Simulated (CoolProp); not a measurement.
The fluid at 298.15 K and 0.137 MPa is compressed adiabatically to 0.818 MPa with isentropic efficiency 1. The same conditions are run with several fluids, on thermodynamics alone (safety and materials aside).

Computed with CoolProp (reference Helmholtz-energy equation of state of each fluid (nitrogen: Span 2000; oxygen: Schmidt 1985; R1123: Akasaka 2020; R227EA: Lemmon 2016; R1234ze(E): Thol 2016)).

```tsv
fluid	work (kJ/kg)	final temperature (K)	final density (kg/m³)
nitrogen	…	495.7	5.54
oxygen	…	…	6.42
R1123	58.5	368.1	23.0
R227EA	25.4	337.8	58.9
R1234ze(E)	39.3	350.0	…
```

Task: What belongs in the gaps?

Result: 
- nitrogen, work (kJ/kg): 206
- oxygen, work (kJ/kg): 180
- oxygen, final temperature (K): 489.4
- R1234ze(E), final density (kg/m³): 36.3

Above 300 K oxygen's equation is extrapolated.
